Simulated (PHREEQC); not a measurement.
Part of a PHREEQC output (ion-association model, phreeqc.dat) (species under 1e-09 mol/kgw left out):

```
Initial solution 1.

-----------------------------Solution composition------------------------------

	Elements           Molality       Moles

	Na                2.190e-02   2.190e-02
	P                 1.200e-02   1.200e-02

----------------------------Description of solution----------------------------

                                       pH  =   7.657      Charge balance
                                       pe  =   4.000
    Specific Conductance (µS/cm,  26°C)  = 1864
                        Density (g/cm³)  =   0.99831
                               Volume (L)  =   1.00335
                        Activity of water  =   0.999
                 Ionic strength (mol/kgw)  =   3.137e-02
                       Mass of water (kg)  =   1.000e+00
                 Total alkalinity (eq/kg)  =   9.900e-03
                       Temperature (°C)  =  26.00
                  Electrical balance (eq)  =  -1.074e-15
 Percent error, 100*(Cat-|An|)/(Cat+|An|)  =  -0.00
                               Iterations  =   7
                                  Total H  = 1.110265e+02
                                  Total O  = 5.555422e+01

----------------------------Distribution of species----------------------------

                                               Log       Log       Log    mole V
   Species          Molality    Activity  Molality  Activity     Gamma  cm³/mol

   OH-             5.886e-07   4.951e-07    -6.230    -6.305    -0.075     -3.90
   H+              2.527e-08   2.204e-08    -7.597    -7.657    -0.059      0.00
   H2O             5.551e+01   9.994e-01     1.744    -0.000     0.000     18.07
Na            2.190e-02
   Na+             2.169e-02   1.843e-02    -1.664    -1.734    -0.071     -1.22
   NaHPO4-         2.139e-04   1.825e-04    -3.670    -3.739    -0.069     35.77
P             1.200e-02
   HPO4-2          9.685e-03   5.078e-03    -2.014    -2.294    -0.280      7.23
   H2PO4-          2.101e-03   1.793e-03    -2.678    -2.746    -0.069     33.36
   NaHPO4-         2.139e-04   1.825e-04    -3.670    -3.739    -0.069     35.77
   PO4-3           4.849e-07   1.059e-07    -6.314    -6.975    -0.661    -22.11
   H3PO4           5.847e-09   5.889e-09    -8.233    -8.230     0.003     47.46

------------------------------Saturation indices-------------------------------

  Phase               SI** log IAP   log K(299 K,   1 atm)

  H2(g)           -23.36    -26.47   -3.10  H2
  H2O(g)           -1.48     -0.00    1.48  H2O
  O2(g)           -36.22    -39.12   -2.90  O2

**For a gas, SI = log10(fugacity). Fugacity = pressure * phi / 1 atm.
  For ideal gases, phi = 1.
```

**Question.** What share of the P does its main species hold, and what mean charge does dissolved P carry?

**Answer.** HPO4-2 holds 81 % of the P; over all its species the charge per P is -1.81.

This is a speciation only: nothing precipitates in the calculation. Species that the database lacks are ignored. Rows of some solids may be left out of the saturation table. The pe isn't typed and stays at its default of 4, so the indices of metals, sulfur and redox gases mean little.
